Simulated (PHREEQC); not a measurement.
Part of a PHREEQC output (ion-association model, phreeqc.dat) (species under 1e-09 mol/kgw left out):

```
Initial solution 1.

-----------------------------Solution composition------------------------------

	Elements           Molality       Moles

	Cl                2.400e-02   2.400e-02
	F                 3.000e-03   3.000e-03
	K                 2.400e-02   2.400e-02
	Na                4.500e-04   4.500e-04

----------------------------Description of solution----------------------------

                                       pH  =   3.047      Charge balance
                                       pe  =   4.000
    Specific Conductance (µS/cm,  20°C)  = 3244
                        Density (g/cm³)  =   0.99940
                               Volume (L)  =   1.00246
                        Activity of water  =   0.999
                 Ionic strength (mol/kgw)  =   2.547e-02
                       Mass of water (kg)  =   1.000e+00
                 Total alkalinity (eq/kg)  =  -2.550e-03
                       Temperature (°C)  =  20.00
                  Electrical balance (eq)  =  -1.511e-16
 Percent error, 100*(Cat-|An|)/(Cat+|An|)  =  -0.00
                               Iterations  =   7
                                  Total H  = 1.110150e+02
                                  Total O  = 5.550622e+01

----------------------------Distribution of species----------------------------

                                               Log       Log       Log    mole V
   Species          Molality    Activity  Molality  Activity     Gamma  cm³/mol

   H+              1.017e-03   8.965e-04    -2.993    -3.047    -0.055      0.00
   H2O             5.551e+01   9.991e-01     1.744    -0.000     0.000     18.05
Cl            2.400e-02
   Cl-             2.400e-02   2.055e-02    -1.620    -1.687    -0.067     18.02
F             3.000e-03
   HF              1.525e-03   1.533e-03    -2.817    -2.814     0.003     12.26
   F-              1.459e-03   1.247e-03    -2.836    -2.904    -0.068     -1.27
   HF2-            8.184e-06   7.035e-06    -5.087    -5.153    -0.066     21.92
   NaF             2.765e-07   2.782e-07    -6.558    -6.556     0.003      7.06
K             2.400e-02
   K+              2.400e-02   2.053e-02    -1.620    -1.688    -0.068      8.94
Na            4.500e-04
   Na+             4.497e-04   3.877e-04    -3.347    -3.411    -0.064     -1.58
   NaF             2.765e-07   2.782e-07    -6.558    -6.556     0.003      7.06

------------------------------Saturation indices-------------------------------

  Phase               SI** log IAP   log K(293 K,   1 atm)

  H2(g)           -14.13    -17.22   -3.09  H2
  H2O(g)           -1.63     -0.00    1.63  H2O
  Halite           -6.66     -5.10    1.57  NaCl
  O2(g)           -56.72    -59.58   -2.85  O2
  Sylvite          -4.25     -3.37    0.87  KCl

**For a gas, SI = log10(fugacity). Fugacity = pressure * phi / 1 atm.
  For ideal gases, phi = 1.
```

What share of the F does its main species hold, and what mean charge does dissolved F carry?

HF holds 51 % of the F; over all its species the charge per F is -0.49.

No solid was allowed to form. Complexes and solids missing from the database can't appear. Rows of some solids may be left out of the saturation table. The pe isn't typed and stays at its default of 4, so the indices of metals, sulfur and redox gases mean little.
